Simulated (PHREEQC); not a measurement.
**Acid mine or pickling water**

Model water analysis in mg/kgw, 25 °C, pH 3.02, pe 8.6:

```tsv
constituent	mg/kgw
Na	117
K	2.32
Ca	9.23
Mg	44.8
Cl	77.5
S(6) as SO4	446
Mn(2)	2.01
Li	0.0179
```

Valence states are taken as typed.

Equilibrium calculation in PHREEQC: ion-association model, wateq4f.dat.

Q: Give the saturation index SI = log(IAP/K) of Gypsum (CaSO4:2H2O), Epsomite (MgSO4:7H2O), before anything precipitates. Which could form?

A: Gypsum -2.00; Epsomite -3.55. All of them are undersaturated. (pH 3.02.)
